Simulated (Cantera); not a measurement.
Predominance diagram of Ba at 1350 K against the partial pressures of O2 and H2O (log10, bar). Cantera with NASA thermochemical tables; ideal gases at 1 bar, condensed phases pure. Candidates: Ba(l), BaO(s), Ba(OH)2(l). Only these pure phases compete in this equilibrium. Not in the tables: the peroxide.

Which phase is stable at these pairs, and which metal-bearing vapour leads over it? (-9.2, -9.9); (-9.2, -4.5); (-7.7, -5.5); (-6.2, -2.3); (-5.4, -6.6); (-0.8, -4.5); (-10, -11)


```tsv
log p(O2)	log p(H2O)	phase	chief vapour	log p (bar)
-9.2	-9.9	BaO(s)	BaOH	-13.0
-9.2	-4.5	BaO(s)	Ba(OH)2	-8.1
-7.7	-5.5	BaO(s)	Ba(OH)2	-9.1
-6.2	-2.3	BaO(s)	Ba(OH)2	-5.9
-5.4	-6.6	BaO(s)	Ba(OH)2	-10.2
-0.8	-4.5	BaO(s)	Ba(OH)2	-8.1
-10	-11	BaO(s)	Ba	-13.2
```
